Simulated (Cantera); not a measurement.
Ignition delay

Mixture: C₂H₄ : O₂ : N₂ = 1 : 2.5 : 9.4 (molar parts), equivalence ratio 1.2, at 5.00 bar, adiabatic and at constant volume. Ignition delay is the time to a rise of 400 K.

Detailed kinetics in Cantera: GRI-Mech 3.0 (53 species, 325 reactions). GRI-Mech 3.0 was tuned for natural gas; its chemistry of ethylene as a main component is partial and can be far from experiment.

```
T0 (K)  delay (ms)
------  ----------
1075          23.1
1150          2.99
1225         0.408
1300        0.0757
1375        0.0221
1450        0.0108
1525       0.00665
1600       0.00463
```

```yaml
apparent activation energy between 1450 and 1600 K: 110 kJ/mol
```
